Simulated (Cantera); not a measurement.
An adiabatic, constant-volume homogeneous reactor starts with C2H4 : O2 : N2 = 1 : 2.73 : 10.3 (molar parts), at 1025 K and 1100000 Pa. Integrator tolerance rtol = 1e-08.

Model: GRI-Mech 3.0 (53 species, 325 reactions), integrated in Cantera. GRI-Mech 3.0 was tuned for natural gas; its chemistry of ethylene as a main component is partial and can be far from experiment. Above 3000 K some thermodynamic fits are extrapolated.

Problem. What does this change do: pressure from 1100000 Pa to 230000 Pa?

Solution. 
```json
[
 {"quantity": "time of steepest temperature rise", "before": "46.1 ms", "after": "not reached"},
 {"quantity": "temperature at 0.100 s", "before": "3109 K", "after": "1025 K"},
 {"quantity": "equilibrium temperature", "before": "3109 K", "after": "2981 K"},
 {"quantity": "x(C2H4) at 0.100 s", "before": "<1e-12 (gas-phase equilibrium <1e-12)", "after": "0.0713 (gas-phase equilibrium <1e-12)"},
 {"quantity": "x(O2) at 0.100 s", "before": "0.00973 (gas-phase equilibrium 0.00973)", "after": "0.195 (gas-phase equilibrium 0.0132)"},
 {"quantity": "x(CH3) at 0.100 s", "before": "2.78e-12 (gas-phase equilibrium 3.42e-12)", "after": "1.80e-7 (gas-phase equilibrium <1e-12)"},
 {"quantity": "x(CO2) at 0.100 s", "before": "0.0740 (gas-phase equilibrium 0.0740)", "after": "1.52e-9 (gas-phase equilibrium 0.0668)"},
 {"quantity": "x(C2H6) at 0.100 s", "before": "<1e-12 (gas-phase equilibrium <1e-12)", "after": "4.42e-9 (gas-phase equilibrium <1e-12)"}
]
```

Problem. What does this change do: pressure from 1100000 Pa to 2100000 Pa?

Solution. 
| quantity | before | after |
|---|---|---|
| time of steepest temperature rise | 46.1 ms | 24.1 ms |
| temperature at 0.100 s | 3109 K | 3159 K |
| equilibrium temperature | 3109 K | 3159 K |
| x(C2H4) at 0.100 s | <1e-12 (gas-phase equilibrium <1e-12) | <1e-12 (gas-phase equilibrium <1e-12) |
| x(O2) at 0.100 s | 0.00973 (gas-phase equilibrium 0.00973) | 0.00834 (gas-phase equilibrium 0.00834) |
| x(CH3) at 0.100 s | 2.78e-12 (gas-phase equilibrium 3.42e-12) | 5.87e-12 (gas-phase equilibrium 7.12e-12) |
| x(CO2) at 0.100 s | 0.0740 (gas-phase equilibrium 0.0740) | 0.0772 (gas-phase equilibrium 0.0772) |
| x(C2H6) at 0.100 s | <1e-12 (gas-phase equilibrium <1e-12) | <1e-12 (gas-phase equilibrium <1e-12) |
The pressure lies above the range GRI-Mech 3.0 was tuned for (to about 10 atm).

Problem. What does this change do: initial temperature 1025 to 1075 K?

Solution. 
```json
[
 {"quantity": "time of steepest temperature rise", "before": "46.1 ms", "after": "17.6 ms"},
 {"quantity": "temperature at 0.100 s", "before": "3109 K", "after": "3125 K"},
 {"quantity": "equilibrium temperature", "before": "3109 K", "after": "3125 K"},
 {"quantity": "x(C2H4) at 0.100 s", "before": "<1e-12 (gas-phase equilibrium <1e-12)", "after": "<1e-12 (gas-phase equilibrium <1e-12)"},
 {"quantity": "x(O2) at 0.100 s", "before": "0.00973 (gas-phase equilibrium 0.00973)", "after": "0.0103 (gas-phase equilibrium 0.0103)"},
 {"quantity": "x(CH3) at 0.100 s", "before": "2.78e-12 (gas-phase equilibrium 3.42e-12)", "after": "2.94e-12 (gas-phase equilibrium 3.63e-12)"},
 {"quantity": "x(CO2) at 0.100 s", "before": "0.0740 (gas-phase equilibrium 0.0740)", "after": "0.0723 (gas-phase equilibrium 0.0723)"},
 {"quantity": "x(C2H6) at 0.100 s", "before": "<1e-12 (gas-phase equilibrium <1e-12)", "after": "<1e-12 (gas-phase equilibrium <1e-12)"}
]
```
